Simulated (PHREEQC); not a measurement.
0.014 g of hydrous ferric oxide (600 m²/g; 0.2 weak and 0.005 strong sites per Fe, Dzombak-Morel constants, diffuse double layer) in 1 kg of water with 0.3 mol/kgw of an inert sodium salt and 5e-05 mmol/kgw NaAsO2, at 25 °C; the pH is set by adding NaOH or the inert anion's acid. No oxygen is let in. No CO2 enters from the air. Precipitation was switched off in this run.

Computed with PHREEQC (ion-association model, wateq4f.dat).

Task: Predict As sorbed (%) at pH = 3, 3.38, 3.75, 5.62, 6.75.

Result: 
```csv
pH,As sorbed (%)
3,5.6
3.38,12.1
3.75,23.4
5.62,79.8
6.75,85.7
```

The oxide is taken as insoluble; below pH 4 it would dissolve.
